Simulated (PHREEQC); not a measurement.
Predominance of Pb at 25 °C: total Pb 9e-06 mol/kgw, in an inert sodium salt; pH is set by adding NaOH or an inert acid, and the ionic strength runs from 0.0011 to 0.53 mol/kgw over the map. No CO2 enters from the air. The second axis is log10 of total S(6) in mol/kgw; Pb is present as Pb, under 0.21 atm of O2. The run lets Litharge, Anglesite, Larnakite precipitate or redissolve, and no other solid.  Each point names the form that holds most of the Pb.

The numbers come from PHREEQC with the ion-association model, wateq4f.dat.

```
log total S(6) | pH from 1 to 9 in steps of 0.67
  -0.9 | A C C C C C C C C C B B B
 -1.32 | A C C C C C C C C C B B B
 -1.73 | A A C C C C C C C C B B B
 -2.15 | A A A A C C C C C B B B B
 -2.57 | A A A A A A A A A B B B B
 -2.98 | A A A A A A A A A B B B B
  -3.4 | A A A A A A A A A A B B B
 -3.82 | A A A A A A A A A A B B B
 -4.23 | A A A A A A A A A A B B B
 -4.65 | A A A A A A A A A A A B B
 -5.07 | A A A A A A A A A A A D D
 -5.48 | A A A A A A A A A A A D D
  -5.9 | A A A A A A A A A A A D D
```

Key: A = Pb+2, B = Larnakite (solid), C = PbSO4 (aq), D = PbOH+.

Phases and species missing from the database can't appear, and slow reactions may keep a real system off this map.
